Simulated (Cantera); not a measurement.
Input (Python, Cantera) and output of one run.

```python
import numpy as np
import cantera as ct

gas_names = """
    O2 H2O
""".split()
cond_names = """
    Cu(L) Cu2O(L)
""".split()


# ... load() reads the species with a 1 bar reference pressure and builds the phases ...
species = {s.name: s for s in load("nasa_gas.yaml", gas_names) + load("nasa_condensed.yaml", cond_names)}
T = 1775
g = {n: (s.thermo.h(T) - T * s.thermo.s(T)) / (ct.gas_constant * T * np.log(10)) for n, s in species.items()}
valid = cond_names  # the entries whose range holds T


def stable(la, lb):
    # potentials (over RT ln 10) of the two non-metals from log10 p(O2) and log10 p(H2O) in bar
    mu = {}
    mu["O"] = (g["O2"] + la) / 2
    mu["H"] = (g["H2O"] + lb - 1 * mu["O"]) / 2
    cost = {}
    for n in valid:
        c = species[n].composition
        cost[n] = (g[n] - sum(c.get(e, 0) * m for e, m in mu.items())) / c["Cu"]
    return min(cost, key=cost.get)


results = []
for lb in [1, -0.2, -1.4, -2.6, -3.8, -5, -6.2, -7.4, -8.6, -9.8, -11]:
    row = [stable(la, lb) for la in [-16, -15.3, -14.6, -13.9, -13.2, -12.5, -11.8, -11.1, -10.4, -9.7, -9, -8.3, -7.7, -7, -6.3, -5.6, -4.9, -4.2, -3.5, -2.8, -2.1, -1.4, -0.7, 0]]
    results.append(row)
    print(f"{lb:6.1f}  " + " ".join(f"{valid.index(n):x}" for n in row))
print("key: " + ", ".join(f"{i:x} {n}" for i, n in enumerate(valid)))
```

It prints:

```
   1.0  0 0 0 0 0 0 0 0 0 0 0 0 0 0 0 0 0 0 0 0 1 1 1 1
  -0.2  0 0 0 0 0 0 0 0 0 0 0 0 0 0 0 0 0 0 0 0 1 1 1 1
  -1.4  0 0 0 0 0 0 0 0 0 0 0 0 0 0 0 0 0 0 0 0 1 1 1 1
  -2.6  0 0 0 0 0 0 0 0 0 0 0 0 0 0 0 0 0 0 0 0 1 1 1 1
  -3.8  0 0 0 0 0 0 0 0 0 0 0 0 0 0 0 0 0 0 0 0 1 1 1 1
  -5.0  0 0 0 0 0 0 0 0 0 0 0 0 0 0 0 0 0 0 0 0 1 1 1 1
  -6.2  0 0 0 0 0 0 0 0 0 0 0 0 0 0 0 0 0 0 0 0 1 1 1 1
  -7.4  0 0 0 0 0 0 0 0 0 0 0 0 0 0 0 0 0 0 0 0 1 1 1 1
  -8.6  0 0 0 0 0 0 0 0 0 0 0 0 0 0 0 0 0 0 0 0 1 1 1 1
  -9.8  0 0 0 0 0 0 0 0 0 0 0 0 0 0 0 0 0 0 0 0 1 1 1 1
 -11.0  0 0 0 0 0 0 0 0 0 0 0 0 0 0 0 0 0 0 0 0 1 1 1 1
key: 0 Cu(L), 1 Cu2O(L)
```

Source: NASA polynomial tables (part measured, part estimated), evaluated in Cantera. Part of the grid cannot be reached: there another gas would pass 10 bar, or a non-metal would condense.
